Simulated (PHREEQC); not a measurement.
PHREEQC input (ion-association model, phreeqc.dat):

```
SOLUTION 1
  temp 20
  units mol/kgw
  pH 7 charge
  F 0.0042
  Cl 0.006502
  Ca 5.1e-05
  Cu(2) 0.0032
END
```

Output (species under 1e-10 mol/kgw left out):

```
Initial solution 1.

-----------------------------Solution composition------------------------------

	Elements           Molality       Moles

	Ca                5.100e-05   5.100e-05
	Cl                6.502e-03   6.502e-03
	Cu(2)             3.200e-03   3.200e-03
	F                 4.200e-03   4.200e-03

----------------------------Description of solution----------------------------

                                       pH  =   2.846      Charge balance
                                       pe  =   4.000
    Specific Conductance (µS/cm,  20°C)  = 1195
                        Density (g/cm³)  =   0.99866
                               Volume (L)  =   1.00186
                        Activity of water  =   1.000
                 Ionic strength (mol/kgw)  =   1.115e-02
                       Mass of water (kg)  =   1.000e+00
                 Total alkalinity (eq/kg)  =  -4.200e-03
                       Temperature (°C)  =  20.00
                  Electrical balance (eq)  =   2.172e-17
 Percent error, 100*(Cat-|An|)/(Cat+|An|)  =   0.00
                               Iterations  =   9
                                  Total H  = 1.110166e+02
                                  Total O  = 5.550622e+01

----------------------------Distribution of species----------------------------

                                               Log       Log       Log    mole V
   Species          Molality    Activity  Molality  Activity     Gamma  cm³/mol

   H+              1.566e-03   1.426e-03    -2.805    -2.846    -0.041      0.00
   H2O             5.551e+01   9.997e-01     1.744    -0.000     0.000     18.05
Ca            5.100e-05
   Ca+2            5.100e-05   3.367e-05    -4.292    -4.473    -0.180    -17.98
Cl            6.502e-03
   Cl-             6.474e-03   5.806e-03    -2.189    -2.236    -0.047     17.97
   CuCl+           2.816e-05   2.527e-05    -4.550    -4.597    -0.047      2.09
   CuCl2           7.440e-08   7.459e-08    -7.128    -7.127     0.001     24.79
Cu(2)         3.200e-03
   Cu+2            3.118e-03   2.075e-03    -2.506    -2.683    -0.177    -26.36
   CuF+            5.385e-05   4.837e-05    -4.269    -4.315    -0.047     (0)
   CuCl+           2.816e-05   2.527e-05    -4.550    -4.597    -0.047      2.09
   CuCl2           7.440e-08   7.459e-08    -7.128    -7.127     0.001     24.79
   CuOH+           1.620e-08   1.454e-08    -7.790    -7.837    -0.047     (0)
F             4.200e-03
   HF              2.619e-03   2.626e-03    -2.582    -2.581     0.001     12.26
   F-              1.498e-03   1.342e-03    -2.825    -2.872    -0.048     -1.32
   CuF+            5.385e-05   4.837e-05    -4.269    -4.315    -0.047     (0)
   HF2-            1.444e-05   1.297e-05    -4.840    -4.887    -0.047     21.88

------------------------------Saturation indices-------------------------------

  Phase               SI** log IAP   log K(293 K,   1 atm)

  Fluorite          0.44    -10.22  -10.66  CaF2
  H2(g)           -13.73    -16.82   -3.09  H2
  H2O(g)           -1.63     -0.00    1.63  H2O
  O2(g)           -57.53    -60.38   -2.85  O2

**For a gas, SI = log10(fugacity). Fugacity = pressure * phi / 1 atm.
  For ideal gases, phi = 1.
```

This is a speciation only: nothing precipitates in the calculation. Saturation is exceeded, for instance for Fluorite; the values hold only as long as no solid forms. Rows of some solids may be left out of the saturation table. The pe isn't typed and stays at its default of 4, so the indices of metals, sulfur and redox gases mean little.
